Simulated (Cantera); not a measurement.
A Cantera script and what it prints.

```python
import numpy as np
import cantera as ct

gas_names = """
    C CF CF2 CF3 CF4 C2 C2F2 C2F4 C3 C4 C5 F F2
""".split()
cond_names = """
    C(gr)
""".split()


# ... load() reads the species with a 1 bar reference pressure and builds the phases ...
atoms = {
    'CF4': {'C': 1, 'F': 4},
    'F2': {'F': 2},
}
top_T = {'C(gr)': 4500}  # K; cautious upper limits of use, not melting points


# ... equilibrate(T, P, feed) seeds the gas with the atoms and calls Mixture.equilibrate('TP', solver="vcs", rtol=1e-11, max_steps=5000) ...
results = []
feed = {'CF4': 1, 'F2': 0.065}  # mol
T = 700  # K
P = 10000  # Pa
mix = equilibrate(T, P, feed)
results.append((T, P, feed, dict(zip(mix.species_names, mix.species_moles))))
x = sorted(zip(gas.X, gas.species_names), reverse=True)
print(f"T = {T:g} K  P = {P:g} Pa  gas = {mix.phase_moles(0):.4g} mol")
print("   x: " + "  ".join(f"{s} {v:.3e}" for v, s in x if v > 0.001))
print("   condensed (mol): " + ("  ".join(f"{mix.phase(i).name} {mix.phase_moles(i):.4g}"
      for i in range(1, mix.n_phases) if mix.phase_moles(i) > 1e-12) or "none"))
```

Result:

```
T = 700 K  P = 10000 Pa  gas = 1.066 mol
   x: CF4 9.384e-01  F2 6.044e-02  F 1.120e-03
   condensed (mol): none
```

Cantera equilibrium calculation (NASA polynomials, part measured and part estimated; ideal gas, pure solids and liquids). Condensed phases not in the tables: fluorocarbon polymer. Gases not in the tables: C2F6 and larger saturated fluorocarbons.
